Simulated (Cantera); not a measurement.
What does this Cantera script print?

```python
import numpy as np
import cantera as ct

gas_names = """
    C CN CO CO2 C2 CCN CNC C2N2 C2O C3 C3O2 C4 C4N2 C5 N NCO NO NO2 NO3 N2 N2O O O2 O3 Si SiC SiC2 SiN
    SiO SiO2 Si2 Si2C Si2N Si3
""".split()
cond_names = """
    C(gr) Si(cr) Si(L) SiC(b) SiO2(Lqz) SiO2(hqz) SiO2(L) Si2N2O(s) Si3N4(a)
""".split()


# ... load() reads the species with a 1 bar reference pressure and builds the phases ...
atoms = {
    'SiC': {'Si': 1, 'C': 1},
    'CO2': {'C': 1, 'O': 2},
    'N2': {'N': 2},
}
top_T = {'C(gr)': 4500, 'SiC(b)': 3050, 'Si2N2O(s)': 2100, 'Si3N4(a)': 2400}  # K; cautious upper limits of use, not melting points


# ... equilibrate(T, P, feed) seeds the gas with the atoms and calls Mixture.equilibrate('TP', solver="vcs", rtol=1e-11, max_steps=5000) ...
results = []
P = 100000  # Pa
for T in [973, 1073, 1173, 1273, 1373, 1473, 1573, 1673, 1773, 1873]:
    for m in [0.12, 0.21, 0.3, 0.39, 0.47, 0.56, 0.65, 0.74, 0.83, 0.91]:
        feed = {'SiC': 1, 'CO2': m, 'N2': 690}  # mol
        mix = equilibrate(T, P, feed)
        results.append((T, P, feed, dict(zip(mix.species_names, mix.species_moles))))

for T, P, feed, n in results:
    print(f"{T:7g} {feed['CO2']:10.4g}  " + (" + ".join(c for c in cond_names if n.get(c, 0) > 1e-12) or "gas only"))
```

It prints:

```
    973       0.12  C(gr) + Si2N2O(s) + Si3N4(a)
    973       0.21  C(gr) + Si2N2O(s) + Si3N4(a)
    973        0.3  C(gr) + Si2N2O(s)
    973       0.39  C(gr) + SiO2(hqz) + Si2N2O(s)
    973       0.47  C(gr) + SiO2(hqz) + Si2N2O(s)
    973       0.56  C(gr) + SiO2(hqz) + Si2N2O(s)
    973       0.65  C(gr) + SiO2(hqz) + Si2N2O(s)
    973       0.74  C(gr) + SiO2(hqz) + Si2N2O(s)
    973       0.83  C(gr) + SiO2(hqz) + Si2N2O(s)
    973       0.91  C(gr) + SiO2(hqz) + Si2N2O(s)
   1073       0.12  C(gr) + Si2N2O(s) + Si3N4(a)
   1073       0.21  C(gr) + Si2N2O(s) + Si3N4(a)
   1073        0.3  C(gr) + Si2N2O(s)
   1073       0.39  C(gr) + Si2N2O(s)
   1073       0.47  C(gr) + Si2N2O(s)
   1073       0.56  C(gr) + Si2N2O(s)
   1073       0.65  C(gr) + Si2N2O(s)
   1073       0.74  C(gr) + Si2N2O(s)
   1073       0.83  C(gr) + SiO2(hqz) + Si2N2O(s)
   1073       0.91  C(gr) + SiO2(hqz) + Si2N2O(s)
   1173       0.12  C(gr) + Si2N2O(s) + Si3N4(a)
   1173       0.21  C(gr) + Si2N2O(s) + Si3N4(a)
   1173        0.3  C(gr) + Si2N2O(s)
   1173       0.39  C(gr) + Si2N2O(s)
   1173       0.47  C(gr) + Si2N2O(s)
   1173       0.56  C(gr) + Si2N2O(s)
   1173       0.65  C(gr) + Si2N2O(s)
   1173       0.74  C(gr) + Si2N2O(s)
   1173       0.83  C(gr) + Si2N2O(s)
   1173       0.91  C(gr) + Si2N2O(s)
   1273       0.12  C(gr) + Si2N2O(s) + Si3N4(a)
   1273       0.21  C(gr) + Si2N2O(s) + Si3N4(a)
   1273        0.3  C(gr) + Si2N2O(s)
   1273       0.39  C(gr) + Si2N2O(s)
   1273       0.47  C(gr) + Si2N2O(s)
   1273       0.56  C(gr) + Si2N2O(s)
   1273       0.65  C(gr) + Si2N2O(s)
   1273       0.74  C(gr) + Si2N2O(s)
   1273       0.83  C(gr) + Si2N2O(s)
   1273       0.91  C(gr) + Si2N2O(s)
   1373       0.12  C(gr) + Si2N2O(s) + Si3N4(a)
   1373       0.21  C(gr) + Si2N2O(s) + Si3N4(a)
   1373        0.3  C(gr) + Si2N2O(s)
   1373       0.39  C(gr) + Si2N2O(s)
   1373       0.47  C(gr) + Si2N2O(s)
   1373       0.56  C(gr) + Si2N2O(s)
   1373       0.65  C(gr) + Si2N2O(s)
   1373       0.74  C(gr) + Si2N2O(s)
   1373       0.83  C(gr) + Si2N2O(s)
   1373       0.91  C(gr) + Si2N2O(s)
   1473       0.12  C(gr) + Si2N2O(s) + Si3N4(a)
   1473       0.21  C(gr) + Si2N2O(s) + Si3N4(a)
   1473        0.3  C(gr) + Si2N2O(s)
   1473       0.39  C(gr) + Si2N2O(s)
   1473       0.47  C(gr) + Si2N2O(s)
   1473       0.56  C(gr) + Si2N2O(s)
   1473       0.65  C(gr) + Si2N2O(s)
   1473       0.74  C(gr) + Si2N2O(s)
   1473       0.83  C(gr) + Si2N2O(s)
   1473       0.91  C(gr) + Si2N2O(s)
   1573       0.12  C(gr) + Si2N2O(s) + Si3N4(a)
   1573       0.21  C(gr) + Si2N2O(s) + Si3N4(a)
   1573        0.3  C(gr) + Si2N2O(s) + Si3N4(a)
   1573       0.39  C(gr) + Si2N2O(s)
   1573       0.47  C(gr) + Si2N2O(s)
   1573       0.56  C(gr) + Si2N2O(s)
   1573       0.65  C(gr) + Si2N2O(s)
   1573       0.74  C(gr) + Si2N2O(s)
   1573       0.83  C(gr) + Si2N2O(s)
   1573       0.91  C(gr) + Si2N2O(s)
   1673       0.12  C(gr) + Si3N4(a)
   1673       0.21  C(gr) + Si3N4(a)
   1673        0.3  C(gr) + Si3N4(a)
   1673       0.39  C(gr) + Si3N4(a)
   1673       0.47  C(gr) + Si2N2O(s) + Si3N4(a)
   1673       0.56  C(gr) + Si2N2O(s) + Si3N4(a)
   1673       0.65  C(gr) + Si2N2O(s) + Si3N4(a)
   1673       0.74  C(gr) + Si2N2O(s)
   1673       0.83  C(gr) + Si2N2O(s)
   1673       0.91  C(gr) + Si2N2O(s)
   1773       0.12  SiC(b) + Si3N4(a)
   1773       0.21  SiC(b) + Si3N4(a)
   1773        0.3  SiC(b) + Si3N4(a)
   1773       0.39  SiC(b) + Si3N4(a)
   1773       0.47  SiC(b) + Si3N4(a)
   1773       0.56  SiC(b) + Si3N4(a)
   1773       0.65  SiC(b) + Si3N4(a)
   1773       0.74  SiC(b) + Si3N4(a)
   1773       0.83  SiC(b) + Si3N4(a)
   1773       0.91  SiC(b) + Si3N4(a)
   1873       0.12  SiC(b) + Si3N4(a)
   1873       0.21  SiC(b) + Si3N4(a)
   1873        0.3  SiC(b) + Si3N4(a)
   1873       0.39  SiC(b) + Si3N4(a)
   1873       0.47  SiC(b) + Si3N4(a)
   1873       0.56  SiC(b) + Si3N4(a)
   1873       0.65  SiC(b) + Si3N4(a)
   1873       0.74  SiC(b) + Si3N4(a)
   1873       0.83  SiC(b) + Si3N4(a)
   1873       0.91  SiC(b) + Si3N4(a)
```

Method: chemical equilibrium by Gibbs-energy minimisation in Cantera with the NASA 1993 tables (ideal gas, pure condensed phases). N2 is the only nitrogen source here; it is nearly inert below about 1500 K, so the nitride shown seldom forms there in practice. Mutual solubility and eutectic melting of coexisting phases are not modelled.
